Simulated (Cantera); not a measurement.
A closed system holds: 1 mol SiC, 0.014 mol CO2, 930 mol N2, at 2150 K and 10.0 Torr.

Method: chemical equilibrium by Gibbs-energy minimisation in Cantera with the NASA 1993 tables (ideal gas, pure condensed phases). Candidate condensed phases: C, Si, SiC, SiO2, Si2N2O, Si3N4; 34 gas species. The tables' values for SiN are old estimates; treat these amounts as uncertain. Equilibrium is a limit: real reactors are often held back by kinetics, nucleation or transport.

Base state: N2 0.999, Si 0.000923, SiC2 7.30e-5, CN 3.02e-5, CO 2.98e-5, Si2C 2.71e-5, SiN 1.99e-5 (mole fractions); condensed: C(graphite).

Q: What changes in the equilibrium state with this change: temperature from 2150 K to 1550 K?

A: 
```tsv
species	before	after
N2	0.999	1.000
CO	2.98e-5	2.84e-5
Si	0.000923	1.09e-7
SiC2	7.30e-5	<1e-9
CN	3.02e-5	<1e-9
Si2C	2.71e-5	<1e-9
C(graphite), mol	0.784	0
SiC(s), mol	0	0.988
Si3N4(s), mol	0	0.00358
```
Mutual solubility and eutectic melting of coexisting phases are not modelled.
